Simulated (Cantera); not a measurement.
Cantera run:

```python
import numpy as np
import cantera as ct

gas_names = """
    NF3 O3 ALF3 NO O2 AL2O N2O AL
""".split()
cond_names = """
    AL2O3(a) AL2O3(L) ALN(s)
""".split()


# ... load() reads the species with a 1 bar reference pressure and builds the phases ...
species = {s.name: s for s in load("nasa_gas.yaml", gas_names) + load("nasa_condensed.yaml", cond_names)}
# Each term lists the table entries of one substance; the one whose range holds T is used.
reactions = {
    '6 NF3(g) + 3 Al2O3 = O3(g) + 6 AlF3(g) + 6 NO(g)':
        [(-6, ['NF3']), (-3, ['AL2O3(a)', 'AL2O3(L)']), (1, ['O3']), (6, ['ALF3']), (6, ['NO'])],
    '2 AlN + O2(g) = Al2O(g) + N2O(g)':
        [(-2, ['ALN(s)']), (-1, ['O2']), (1, ['AL2O']), (1, ['N2O'])],
    'Al2O(g) + AlN = NO(g) + 3 Al(g)':
        [(-1, ['AL2O']), (-1, ['ALN(s)']), (1, ['NO']), (3, ['AL'])],
}


def pick(names, T):
    return next(species[n] for n in names if species[n].thermo.min_temp <= T <= species[n].thermo.max_temp)


results = []
for label, terms in reactions.items():
    print(label)
    print("     T/K   dH/kJ  dS/(J/K)   dG/kJ   log10 K")
    for T in [300, 648, 748, 848, 948, 1048, 1148, 1248, 1348, 1448, 1548]:
        used = [(nu, pick(names, T)) for nu, names in terms]
        dH = sum(nu * s.thermo.h(T) for nu, s in used) / 1e6
        dS = sum(nu * s.thermo.s(T) for nu, s in used) / 1e3
        dG = dH - T * dS / 1e3
        logK = -dG * 1e6 / (ct.gas_constant * T * np.log(10))
        results.append((label, T, dH, dS, dG, logK, [s.name for _, s in used]))
        print(f"{T:8g} {dH:8.1f} {dS:8.1f} {dG:8.1f} {logK:8.2f}")
```

It prints:

```
6 NF3(g) + 3 Al2O3 = O3(g) + 6 AlF3(g) + 6 NO(g)
     T/K   dH/kJ  dS/(J/K)   dG/kJ   log10 K
     300   -749.1   1446.1  -1182.9   205.96
     648   -765.3   1416.1  -1683.0   135.66
     748   -774.9   1402.5  -1823.9   127.37
     848   -785.3   1389.4  -1963.5   120.94
     948   -796.4   1377.0  -2101.8   115.81
    1048   -808.1   1365.3  -2238.9   111.59
    1148   -820.4   1354.1  -2374.9   108.06
    1248   -833.1   1343.5  -2509.8   105.04
    1348   -846.3   1333.3  -2643.6   102.44
    1448   -859.8   1323.6  -2776.5   100.15
    1548   -873.6   1314.4  -2908.4    98.14
2 AlN + O2(g) = Al2O(g) + N2O(g)
     T/K   dH/kJ  dS/(J/K)   dG/kJ   log10 K
     300    572.4    226.9    504.3   -87.81
     648    569.6    221.4    426.1   -34.35
     748    568.2    219.4    404.1   -28.22
     848    566.7    217.5    382.2   -23.54
     948    565.1    215.8    360.6   -19.87
    1048    563.5    214.2    339.1   -16.90
    1148    561.9    212.7    317.7   -14.46
    1248    560.2    211.3    296.5   -12.41
    1348    558.5    210.0    275.5   -10.67
    1448    556.8    208.8    254.5    -9.18
    1548    555.1    207.6    233.7    -7.89
Al2O(g) + AlN = NO(g) + 3 Al(g)
     T/K   dH/kJ  dS/(J/K)   dG/kJ   log10 K
     300   1543.6    432.0   1414.0  -246.19
     648   1543.0    431.7   1263.2  -101.83
     748   1542.0    430.3   1220.1   -85.20
     848   1540.9    428.9   1177.2   -72.51
     948   1539.7    427.6   1134.3   -62.50
    1048   1538.4    426.3   1091.6   -54.41
    1148   1537.1    425.1   1049.1   -47.73
    1248   1535.7    424.0   1006.6   -42.13
    1348   1534.4    422.9    964.3   -37.36
    1448   1533.0    421.9    922.0   -33.26
    1548   1531.6    421.0    879.9   -29.69
```

Cantera with NASA thermochemical tables; ideal gases at 1 bar, condensed phases pure. Condensed species are held in their standard states even where they would react or evaporate.
